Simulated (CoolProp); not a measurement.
The fluid at 245.86 K and 0.554 MPa (gas) is heated at constant pressure to 363.8 K. The same conditions are run with several fluids, on thermodynamics alone (safety and materials aside).

Values from CoolProp's reference Helmholtz-energy equation of state of each fluid (CHF3 (R23): Penoncello 2003; nitrogen: Span 2000; oxygen: Schmidt 1985; hydrogen chloride: Thol 2018).

```
fluid              heat (kJ/kg)  final density (kg/m³)
-----------------  ------------  ---------------------
CHF3 (R23)                 93.2                   13.1
nitrogen                    124                   5.13
oxygen                      110                   5.87
hydrogen chloride           102                   6.80
```

Above 300 K oxygen's equation is extrapolated.
